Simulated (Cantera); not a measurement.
**Adiabatic ignition**

An adiabatic, constant-volume homogeneous reactor starts with 8.67 % CH4, 11.5 % O2, 79.8 % N2, equivalence ratio 1.5, at 1225 K and 1300000 Pa.

Detailed kinetics in Cantera: GRI-Mech 3.0 (53 species, 325 reactions). The pressure lies above the range GRI-Mech 3.0 was tuned for (to about 10 atm).

```tsv
t (s)	T (K)	P (bar)	x CH4	x O2	x C2H2	x CH3	x H2O2	x CH2O
4.00e-6	1225	13.0	0.0867	0.115	<1e-12	3.99e-8	6.61e-10	7.95e-10
1.19e-5	1225	13.0	0.0867	0.115	<1e-12	1.27e-7	5.03e-9	7.57e-9
3.56e-5	1225	13.0	0.0867	0.115	<1e-12	4.72e-7	2.92e-8	8.26e-8
0.000106	1225	13.0	0.0867	0.115	<1e-12	2.17e-6	9.50e-8	1.18e-6
0.000317	1225	13.0	0.0867	0.115	2.20e-12	5.17e-6	1.40e-7	1.26e-5
0.000948	1226	13.0	0.0866	0.115	9.04e-11	6.60e-6	2.62e-7	6.33e-5
0.00283	1231	13.1	0.0858	0.115	6.02e-9	1.23e-5	1.14e-6	0.000349
0.00844	2475	27.8	1.81e-10	5.21e-6	<1e-12	6.26e-11	9.10e-9	3.32e-8
0.0252	2475	27.8	1.81e-10	5.21e-6	<1e-12	6.26e-11	9.10e-9	3.32e-8
0.0752	2475	27.8	1.81e-10	5.21e-6	<1e-12	6.26e-11	9.10e-9	3.32e-8
0.224	2475	27.8	1.81e-10	5.21e-6	<1e-12	6.26e-11	9.10e-9	3.32e-8
0.670	2475	27.8	1.81e-10	5.21e-6	<1e-12	6.26e-11	9.10e-9	3.32e-8
2.00	2475	27.8	1.81e-10	5.21e-6	<1e-12	6.26e-11	9.10e-9	3.32e-8
```
x: mole fraction; the columns are a selection and need not sum to one.

The time of steepest temperature rise is 5.43 ms and the temperature at 2.00 s comes out as 2475 K. The equilibrium temperature is 2475 K and the x(CH4) at 2.00 s is 1.81e-10 (gas-phase equilibrium 2.02e-10). The x(O2) at 2.00 s is 5.21e-6 (gas-phase equilibrium 5.21e-6) and the x(C2H2) at 2.00 s is <1e-12 (gas-phase equilibrium <1e-12).
